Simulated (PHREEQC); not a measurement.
0.035 g of hydrous ferric oxide (600 m²/g; 0.2 weak and 0.005 strong sites per Fe, Dzombak-Morel constants, diffuse double layer) in 1 kg of water with 0.001 mol/kgw of an inert sodium salt and 0.015 mmol/kgw SrCl2 and 0.00072 mmol/kgw CdCl2, at 25 °C; the pH is set by adding NaOH or the inert anion's acid. O2 is buffered at 0.21 atm. The system is closed to CO2. Precipitation was switched off in this run.

Base run: PHREEQC, ion-association model, wateq4f.dat. Each further column changes one thing. The table gives Cd sorbed (%).

```csv
pH,base,no electrostatic term (-no_edl),background salt from 0.001 to 0.0001 mol/kgw,oxide from 0.035 to 0.18 g/kgw,0.0003 mol/kgw CaCl2 added
3,0.0,0.0,0.0,0.0,0.0
4.33,0.0,0.0,0.0,0.0,0.0
5,0.1,0.3,0.0,0.3,0.1
6.33,13.3,44.5,13.2,44.5,12.7
7.67,97.4,98.3,97.6,99.6,92.9
9,99.9,99.9,99.9,100.0,99.3
9.67,100.0,99.9,100.0,100.0,99.7
11,100.0,98.3,100.0,100.0,99.0
```

The oxide is taken as insoluble; below pH 4 it would dissolve.
